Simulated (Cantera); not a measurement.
A closed system holds: 1 mol Si₃N₄, a varied amount of N₂O, 190 mol H₂, equilibrated at 100 Pa.

Equilibrium computed with Cantera from the NASA thermochemical tables; the gas is ideal and each condensed phase is pure. Candidate condensed phases: H₂O, Si, SiO₂, Si₂N₂O, Si₃N₄; 35 gas species. Mutual solubility and eutectic melting of coexisting phases are not modelled. The tables hold silica as quartz up to 1696 K and as liquid above; real silica turns to tridymite and cristobalite and melts near 1996 K. The numbers say what is thermodynamically allowed, not how fast it happens.

### Question
What condenses at these points (T in K, n(N₂O) in mol): (1575, 0.14); (1500, 1.2); (1800, 0.24); (1425, 1.2); (1500, 2.5); (1350, 0.69); (1500, 1.5); (1425, 2.5)?

### Answer
```json
[
 {"T (K)": "1575", "n(N₂O) in mol": "0.14", "condensed phases": "Si", "Si condensed (%)": "94.9"},
 {"T (K)": "1500", "n(N₂O) in mol": "1.2", "condensed phases": "Si + Si₂N₂O", "Si condensed (%)": "80.2"},
 {"T (K)": "1800", "n(N₂O) in mol": "0.24", "condensed phases": "Si", "Si condensed (%)": "70.1"},
 {"T (K)": "1425", "n(N₂O) in mol": "1.2", "condensed phases": "Si + Si₂N₂O + Si₃N₄", "Si condensed (%)": "99.2"},
 {"T (K)": "1500", "n(N₂O) in mol": "2.5", "condensed phases": "Si₂N₂O", "Si condensed (%)": "33.3"},
 {"T (K)": "1350", "n(N₂O) in mol": "0.69", "condensed phases": "Si₂N₂O + Si₃N₄", "Si condensed (%)": "99.9"},
 {"T (K)": "1500", "n(N₂O) in mol": "1.5", "condensed phases": "Si + Si₂N₂O", "Si condensed (%)": "80.2"},
 {"T (K)": "1425", "n(N₂O) in mol": "2.5", "condensed phases": "SiO₂ + Si₂N₂O", "Si condensed (%)": "36.0"}
]
```
